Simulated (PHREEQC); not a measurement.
Predominance of Fe at 10 °C: total Fe 3e-08 mol/kgw, in an inert sodium salt; pH is set by adding NaOH or an inert acid, and the ionic strength runs from 0.10 to 0.63 mol/kgw over the map. No CO2 enters from the air. The second axis is log10 of total S(6) in mol/kgw; Fe is present as Fe(3), under 0.21 atm of O2. Only these solids could form: Hematite, Jarosite-Na.  Each point names the form that holds most of the Fe.

Equilibrium calculation in PHREEQC: ion-association model, wateq4f.dat.

Which form predominates at each of these points? (1) pH 10.75, log total S(6) -4.23; (2) pH 5.5, log total S(6) -5.48; (3) pH 1, log total S(6) -5.9; (4) pH 1, log total S(6) -3.82; (5) pH 1.75, log total S(6) -0.9.

(1) Hematite (solid); (2) Hematite (solid); (3) Fe+3; (4) Fe+3; (5) FeSO4+.

Phases and species missing from the database can't appear, and slow reactions may keep a real system off this map. Away from 25 °C the constants follow the database's enthalpies or fits; those with neither stay at their 25 °C values.
